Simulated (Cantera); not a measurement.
An isothermal, constant-pressure homogeneous reactor starts with C₂H₆ : O₂ : N₂ = 0.0053 : 0.0071 : 1 (molar parts), equivalence ratio 2.6, at 1350 K and 9.40 bar.

Model: GRI-Mech 3.0 (53 species, 325 reactions), integrated in Cantera.

x: mole fraction; the columns are a selection and need not sum to one.

```tsv
t (s)	x C₂H₆	x O₂	x HO₂	x O	x CO	x CO₂	x HCN
2.00e-6	0.00523	0.00701	3.30e-9	3.42e-10	2.14e-12	1.13e-12	<1e-12
7.43e-6	0.00523	0.00701	1.13e-7	[?]	2.49e-10	1.14e-10	<1e-12
2.76e-5	0.00519	0.00701	3.47e-6	[?]	4.72e-8	1.30e-8	<1e-12
0.000102	0.00430	0.00683	1.81e-5	[?]	2.43e-5	9.12e-7	6.01e-11
0.000381	0.000761	0.00492	1.33e-5	[?]	0.00144	3.89e-5	4.56e-9
0.00141	4.79e-5	0.00161	2.44e-6	[?]	0.00517	0.000261	3.44e-8
0.00525	1.75e-5	0.000591	5.53e-7	[?]	0.00621	0.000407	4.39e-8
0.0195	6.14e-6	0.000203	1.06e-7	[?]	0.00652	0.000507	4.67e-8
0.0725	1.76e-6	5.74e-5	1.40e-8	2.16e-10	0.00659	0.000581	4.75e-8
0.269	4.73e-7	1.08e-5	1.23e-9	1.68e-11	0.00657	0.000646	4.77e-8
1.00	2.74e-7	3.73e-7	3.19e-11	<1e-12	0.00648	0.000745	4.77e-8
```

Task: Complete the blanks.

Result: 
- 7.43e-6, x O: 3.58e-9
- 2.76e-5, x O: 4.19e-8
- 0.000102, x O: 2.59e-7
- 0.000381, x O: 8.95e-7
- 0.00141, x O: 1.45e-7
- 0.00525, x O: 1.76e-8
- 0.0195, x O: 2.13e-9
